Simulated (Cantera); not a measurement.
# Adiabatic ignition

An adiabatic, constant-volume homogeneous reactor starts with 5.42 % C2H4, 19.8 % O2, 74.8 % N2, equivalence ratio 0.82, at 1750 K and 0.990 bar.

Model: GRI-Mech 3.0 (53 species, 325 reactions), integrated in Cantera. GRI-Mech 3.0 was tuned for natural gas; its chemistry of ethylene as a main component is partial and can be far from experiment.

| t (s) | T (K) | P (bar) | x C2H4 | x O2 | x HO2 | x C2H6 | x C2H | x CH3 |
|---|---|---|---|---|---|---|---|---|
| 6.00e-6 | 1750 | 0.990 | 0.0539 | 0.198 | 3.40e-5 | 3.39e-9 | 1.10e-9 | 3.13e-5 |
| 2.28e-5 | 2757 | 1.68 | <1e-12 | 0.0543 | 8.32e-6 | <1e-12 | <1e-12 | <1e-12 |
| 8.68e-5 | 2957 | 1.78 | <1e-12 | 0.0510 | 1.28e-5 | <1e-12 | <1e-12 | <1e-12 |
| 0.000330 | 2981 | 1.79 | <1e-12 | 0.0465 | 1.30e-5 | <1e-12 | <1e-12 | <1e-12 |
| 0.00126 | 2976 | 1.78 | <1e-12 | 0.0442 | 1.24e-5 | <1e-12 | <1e-12 | <1e-12 |
| 0.00478 | 2975 | 1.78 | <1e-12 | 0.0441 | 1.24e-5 | <1e-12 | <1e-12 | <1e-12 |
| 0.0182 | 2975 | 1.78 | <1e-12 | 0.0441 | 1.24e-5 | <1e-12 | <1e-12 | <1e-12 |
| 0.0691 | 2975 | 1.78 | <1e-12 | 0.0441 | 1.24e-5 | <1e-12 | <1e-12 | <1e-12 |
| 0.263 | 2975 | 1.78 | <1e-12 | 0.0441 | 1.24e-5 | <1e-12 | <1e-12 | <1e-12 |
| 1.00 | 2975 | 1.78 | <1e-12 | 0.0441 | 1.24e-5 | <1e-12 | <1e-12 | <1e-12 |
x: mole fraction; the columns are a selection and need not sum to one.

| Property | Value |
|---|---|
| time of steepest temperature rise | 14.8 µs |
| temperature at 1.00 s | 2975 K |
| equilibrium temperature | 2975 K |
| x(C2H4) at 1.00 s | <1e-12 (gas-phase equilibrium <1e-12) |
| x(O2) at 1.00 s | 0.0441 (gas-phase equilibrium 0.0441) |
| x(HO2) at 1.00 s | 1.24e-5 (gas-phase equilibrium 1.24e-5) |
